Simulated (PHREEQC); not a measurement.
Part of a PHREEQC output (ion-association model, phreeqc.dat) (species under 1e-09 mol/kgw left out):

```
Initial solution 1.

-----------------------------Solution composition------------------------------

	Elements           Molality       Moles

	Cl                6.200e-04   6.200e-04
	Cu(2)             3.100e-04   3.100e-04
	N(5)              3.800e-02   3.800e-02
	Pb                1.900e-02   1.900e-02
	S(6)              9.900e-02   9.900e-02

----------------------------Description of solution----------------------------

                                       pH  =   0.993      Charge balance
                                       pe  =   4.000
    Specific Conductance (µS/cm,  25°C)  = 42898
                        Density (g/cm³)  =   1.00885
                               Volume (L)  =   1.00713
                        Activity of water  =   0.995
                 Ionic strength (mol/kgw)  =   1.729e-01
                       Mass of water (kg)  =   1.000e+00
                 Total alkalinity (eq/kg)  =  -1.980e-01
                       Temperature (°C)  =  25.00
                  Electrical balance (eq)  =   3.449e-15
 Percent error, 100*(Cat-|An|)/(Cat+|An|)  =   0.00
                               Iterations  =  11
                                  Total H  = 1.112104e+02
                                  Total O  = 5.601622e+01

----------------------------Distribution of species----------------------------

                                               Log       Log       Log    mole V
   Species          Molality    Activity  Molality  Activity     Gamma  cm³/mol

   H+              1.264e-01   1.016e-01    -0.898    -0.993    -0.095      0.00
   H2O             5.551e+01   9.954e-01     1.744    -0.002     0.000     18.07
Cl            6.200e-04
   Cl-             5.603e-04   4.070e-04    -3.252    -3.390    -0.139     18.43
   PbCl+           5.956e-05   4.484e-05    -4.225    -4.348    -0.123      8.14
   CuCl+           1.165e-07   8.495e-08    -6.934    -7.071    -0.137      1.09
   PbCl2           2.779e-08   2.892e-08    -7.556    -7.539     0.017     34.97
Cu(2)         3.100e-04
   Cu+2            2.269e-04   7.755e-05    -3.644    -4.110    -0.466    -25.80
   CuSO4           8.300e-05   8.637e-05    -4.081    -4.064     0.017     13.09
   CuCl+           1.165e-07   8.495e-08    -6.934    -7.071    -0.137      1.09
N(5)          3.800e-02
   NO3-            3.659e-02   2.588e-02    -1.437    -1.587    -0.150     29.87
   PbNO3+          1.407e-03   1.059e-03    -2.852    -2.975    -0.123     (0)
Pb            1.900e-02
   Pb+2            8.619e-03   2.768e-03    -2.065    -2.558    -0.493    -14.69
   PbSO4           8.158e-03   8.489e-03    -2.088    -2.071     0.017     (0)
   PbNO3+          1.407e-03   1.059e-03    -2.852    -2.975    -0.123     (0)
   Pb(SO4)2-2      7.568e-04   2.430e-04    -3.121    -3.614    -0.493     (0)
   PbCl+           5.956e-05   4.484e-05    -4.225    -4.348    -0.123      8.14
   PbCl2           2.779e-08   2.892e-08    -7.556    -7.539     0.017     34.97
S(6)          9.900e-02
   HSO4-           7.156e-02   5.387e-02    -1.145    -1.269    -0.123     40.62
   SO4-2           1.769e-02   5.455e-03    -1.752    -2.263    -0.511     15.96
   PbSO4           8.158e-03   8.489e-03    -2.088    -2.071     0.017     (0)
   Pb(SO4)2-2      7.568e-04   2.430e-04    -3.121    -3.614    -0.493     (0)
   CuSO4           8.300e-05   8.637e-05    -4.081    -4.064     0.017     13.09

------------------------------Saturation indices-------------------------------

  Phase               SI** log IAP   log K(298 K,   1 atm)

  Anglesite         2.97     -4.82   -7.79  PbSO4
  H2(g)           -10.04    -13.14   -3.10  H2
  H2O(g)           -1.50     -0.00    1.50  H2O
  O2(g)           -63.22    -66.11   -2.89  O2
  Pb(OH)2          -8.73     -0.58    8.15  Pb(OH)2

**For a gas, SI = log10(fugacity). Fugacity = pressure * phi / 1 atm.
  For ideal gases, phi = 1.
```

Problem. What share of the S does its main species hold, and what mean charge does dissolved S carry?

Solution. HSO4- holds 72 % of the S; over all its species the charge per S is -1.10.

This is a speciation only: nothing precipitates in the calculation. The solution is supersaturated, for example in Anglesite, so a real one may precipitate; this is no full list. Complexes and solids missing from the database can't appear. Rows of some solids may be left out of the saturation table. The pe isn't typed and stays at its default of 4, so the indices of metals, sulfur and redox gases mean little.
